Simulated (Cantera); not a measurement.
Charge: 1 mol SiF4, 0.73 mol C3H8, 680 mol H2.

Method: chemical equilibrium by Gibbs-energy minimisation in Cantera with the NASA 1993 tables (ideal gas, pure condensed phases). Candidate condensed phases: C, C6H6, C7H8, C8H18, Si, SiC; 113 gas species. The tables' values for SiF2, SiF3 are old estimates. The numbers say what is thermodynamically allowed, not how fast it happens.

Stable condensed phases, one row left out:

```
T in °C \ P in Pa
            100    320   1000   3200  10000  32000 100000
   1800       A      A      B      C      C      C      C
   1775       A      A      B      C      C      C      C
   1750       A      B      B      B      B      B      C
   1725       A      B      B      B      B      B      C
   1675       B      B      B      B      B      B      B
   1650       B      B      B      B      B      B      B
   1625       B      B      B      B      B      B      B
   1600       B      B      B      B      B      B      B
   1575       B      B      B      B      B      B      B
   1550       B      B      B      B      B      B      B
   1525       B      B      B      B      B      B      B
   1500       B      B      B      B      B      B      B
```

A: C; B: C + SiC; C: SiC.

**Question.** Give the row for 1700 °C.

**Answer.** 100: C; 320: C + SiC; 1000: C + SiC; 3200: C + SiC; 10000: C + SiC; 32000: C + SiC; 100000: C + SiC.
